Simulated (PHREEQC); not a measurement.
PHREEQC input (ion-association model, wateq4f.dat):

```
SOLUTION_SPECIES
  PO4-3 + 3H+ = H3PO4  # constants of phreeqc.dat
    -log_k 21.721
    -delta_h -10.1 kJ
SOLUTION 1
  temp 25
  units mol/kgw
  pH 7 charge
  Cs 0.19
  P 4.5e-05
  K 0.000135
END
```

Output (species under 1e-12 mol/kgw left out):

```
Initial solution 1.

-----------------------------Solution composition------------------------------

	Elements           Molality       Moles

	Cs                1.900e-01   1.900e-01
	K                 1.350e-04   1.350e-04
	P                 4.500e-05   4.500e-05

----------------------------Description of solution----------------------------

                                       pH  =  13.133      Charge balance
                                       pe  =   4.000
                        Activity of water  =   0.994
                 Ionic strength (mol/kgw)  =   1.903e-01
                       Mass of water (kg)  =   1.000e+00
                 Total alkalinity (eq/kg)  =   1.901e-01
                       Temperature (°C)  =  25.00
                  Electrical balance (eq)  =  -7.627e-17
 Percent error, 100*(Cat-|An|)/(Cat+|An|)  =  -0.00
                               Iterations  =  11
                                  Total H  = 1.112024e+02
                                  Total O  = 5.569640e+01

----------------------------Distribution of species----------------------------

                                               Log       Log       Log    mole V
   Species          Molality    Activity  Molality  Activity     Gamma  cm³/mol

   OH-             1.900e-01   1.351e-01    -0.721    -0.869    -0.148     (0)
   H2O             5.551e+01   9.935e-01     1.744    -0.003     0.000     18.07
Cs            1.900e-01
   Cs+             1.900e-01   1.422e-01    -0.721    -0.847    -0.126     (0)
K             1.350e-04
   K+              1.350e-04   9.661e-05    -3.870    -4.015    -0.145     (0)
   KHPO4-          1.215e-10   9.102e-11    -9.915   -10.041    -0.125     (0)
P             4.500e-05
   PO4-3           4.341e-05   2.958e-06    -4.362    -5.529    -1.167     (0)
   HPO4-2          1.594e-06   4.832e-07    -5.797    -6.316    -0.518     (0)
   KHPO4-          1.215e-10   9.102e-11    -9.915   -10.041    -0.125     (0)

------------------------------Saturation indices-------------------------------

  Phase               SI** log IAP   log K(298 K,   1 atm)

  H2(g)           -34.27    -37.42   -3.15  H2
  H2O(g)           -1.51     -0.00    1.51  H2O
  O2(g)           -14.66    -17.55   -2.89  O2

**For a gas, SI = log10(fugacity). Fugacity = pressure * phi / 1 atm.
  For ideal gases, phi = 1.
```

Precipitation was switched off in this run. Species that the database lacks are ignored. H3PO4, which wateq4f.dat lacks, is added to it with the constant of phreeqc.dat. Rows of some solids may be left out of the saturation table. The pe isn't typed and stays at its default of 4, so the indices of metals, sulfur and redox gases mean little.
